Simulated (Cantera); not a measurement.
A Cantera script and what it prints.

```python
import numpy as np
import cantera as ct

gas_names = """
    H HNO HNO2 HNO3 HO2 H2 H2O H2O2 N NH NH2 NH3 NH2OH NO NO2 NO3 N2 N2H2 N2H4 N2O O OH O2 O3 Si SiH
    SiH2 SiH3 SiH4 SiN SiO SiO2 Si2 Si2N Si3
""".split()
cond_names = """
    H2O(s) H2O(L) Si(cr) Si(L) SiO2(Lqz) SiO2(hqz) SiO2(L) Si2N2O(s) Si3N4(a)
""".split()


def load(file, names, dense=False):
    # The tables refer to 1 bar. Condensed volumes are neglected.
    table = {s.name: s for s in ct.Species.list_from_file(file)}
    out = []
    for n in names:
        d = dict(table[n].input_data)
        d["thermo"] = dict(d["thermo"], **{"reference-pressure": 1e5})
        if dense:
            d["equation-of-state"] = {"model": "constant-volume", "density": "1e6 g/cm^3"}
        out.append(ct.Species.from_dict(d))
    return out


gas = ct.Solution(thermo="ideal-gas", species=load("nasa_gas.yaml", gas_names))
cond = {s.name: ct.Solution(thermo="fixed-stoichiometry", species=[s], name=s.name)
        for s in load("nasa_condensed.yaml", cond_names, dense=True)}
atoms = {
    'Si3N4': {'Si': 3, 'N': 4},
    'O2': {'O': 2},
    'H2': {'H': 2},
}
top_T = {'Si2N2O(s)': 2100, 'Si3N4(a)': 2400}  # K; cautious upper limits of use, not melting points


def equilibrate(T, P, feed):
    n = {}
    for name, mol in feed.items():
        for a, k in atoms[name].items():
            n[a] = n.get(a, 0.0) + k * mol
    gas.TPX = T, P, n
    mass = sum(n.values()) * gas.mean_molecular_weight
    gas.equilibrate("TP")
    valid = [c for c in cond.values() if c.min_temp <= T <= top_T.get(c.name, c.max_temp)]
    mix = ct.Mixture([(gas, mass / gas.mean_molecular_weight)] + [(c, 0.0) for c in valid])
    mix.T, mix.P = T, P
    mix.equilibrate("TP", solver="vcs", rtol=1e-11, max_steps=5000)
    return mix


results = []
P = 9.5  # Pa
for T in [1375, 1400, 1425, 1450, 1475, 1500, 1525, 1550, 1575, 1600]:
    for m in [0.042, 0.077, 0.14, 0.25, 0.46, 0.84, 1.5]:
        feed = {'Si3N4': 1, 'O2': m, 'H2': 1.7}  # mol
        mix = equilibrate(T, P, feed)
        results.append((T, P, feed, dict(zip(mix.species_names, mix.species_moles))))

for T, P, feed, n in results:
    print(f"{T:7g} {feed['O2']:10.4g}  " + (" + ".join(c for c in cond_names if n.get(c, 0) > 1e-12) or "gas only"))
```

Result:

```
   1375      0.042  Si(cr) + Si2N2O(s) + Si3N4(a)
   1375      0.077  Si(cr) + Si2N2O(s) + Si3N4(a)
   1375       0.14  Si2N2O(s) + Si3N4(a)
   1375       0.25  Si2N2O(s) + Si3N4(a)
   1375       0.46  Si2N2O(s) + Si3N4(a)
   1375       0.84  SiO2(hqz) + Si2N2O(s)
   1375        1.5  SiO2(hqz) + Si2N2O(s)
   1400      0.042  Si(cr) + Si2N2O(s) + Si3N4(a)
   1400      0.077  Si(cr) + Si2N2O(s) + Si3N4(a)
   1400       0.14  Si(cr) + Si2N2O(s) + Si3N4(a)
   1400       0.25  Si2N2O(s) + Si3N4(a)
   1400       0.46  Si2N2O(s) + Si3N4(a)
   1400       0.84  SiO2(hqz) + Si2N2O(s)
   1400        1.5  SiO2(hqz) + Si2N2O(s)
   1425      0.042  Si(cr) + Si2N2O(s) + Si3N4(a)
   1425      0.077  Si(cr) + Si2N2O(s) + Si3N4(a)
   1425       0.14  Si(cr) + Si2N2O(s) + Si3N4(a)
   1425       0.25  Si(cr) + Si2N2O(s) + Si3N4(a)
   1425       0.46  Si2N2O(s) + Si3N4(a)
   1425       0.84  SiO2(hqz) + Si2N2O(s)
   1425        1.5  SiO2(hqz) + Si2N2O(s)
   1450      0.042  Si(cr) + Si2N2O(s) + Si3N4(a)
   1450      0.077  Si(cr) + Si2N2O(s) + Si3N4(a)
   1450       0.14  Si(cr) + Si2N2O(s) + Si3N4(a)
   1450       0.25  Si(cr) + Si2N2O(s) + Si3N4(a)
   1450       0.46  Si(cr) + Si2N2O(s) + Si3N4(a)
   1450       0.84  Si2N2O(s)
   1450        1.5  SiO2(hqz) + Si2N2O(s)
   1475      0.042  Si(cr) + Si2N2O(s) + Si3N4(a)
   1475      0.077  Si(cr) + Si2N2O(s) + Si3N4(a)
   1475       0.14  Si(cr) + Si2N2O(s) + Si3N4(a)
   1475       0.25  Si(cr) + Si2N2O(s) + Si3N4(a)
   1475       0.46  Si(cr) + Si2N2O(s) + Si3N4(a)
   1475       0.84  Si2N2O(s)
   1475        1.5  SiO2(hqz) + Si2N2O(s)
   1500      0.042  Si(cr) + Si2N2O(s) + Si3N4(a)
   1500      0.077  Si(cr) + Si2N2O(s) + Si3N4(a)
   1500       0.14  Si(cr) + Si2N2O(s) + Si3N4(a)
   1500       0.25  Si(cr) + Si2N2O(s)
   1500       0.46  Si(cr) + Si2N2O(s)
   1500       0.84  Si2N2O(s)
   1500        1.5  gas only
   1525      0.042  Si(cr)
   1525      0.077  Si(cr) + Si2N2O(s)
   1525       0.14  Si(cr) + Si2N2O(s)
   1525       0.25  Si(cr) + Si2N2O(s)
   1525       0.46  Si(cr) + Si2N2O(s)
   1525       0.84  Si2N2O(s)
   1525        1.5  gas only
   1550      0.042  Si(cr)
   1550      0.077  Si(cr)
   1550       0.14  Si(cr)
   1550       0.25  Si(cr) + Si2N2O(s)
   1550       0.46  Si(cr) + Si2N2O(s)
   1550       0.84  Si(cr) + Si2N2O(s)
   1550        1.5  gas only
   1575      0.042  Si(cr)
   1575      0.077  Si(cr)
   1575       0.14  Si(cr)
   1575       0.25  Si(cr)
   1575       0.46  Si(cr)
   1575       0.84  Si(cr) + Si2N2O(s)
   1575        1.5  gas only
   1600      0.042  Si(cr)
   1600      0.077  Si(cr)
   1600       0.14  Si(cr)
   1600       0.25  Si(cr)
   1600       0.46  Si(cr)
   1600       0.84  Si(cr)
   1600        1.5  gas only
```

Equilibrium computed with Cantera from the NASA thermochemical tables; the gas is ideal and each condensed phase is pure. Mutual solubility and eutectic melting of coexisting phases are not modelled. The tables hold silica as quartz up to 1696 K and as liquid above; real silica turns to tridymite and cristobalite and melts near 1996 K.
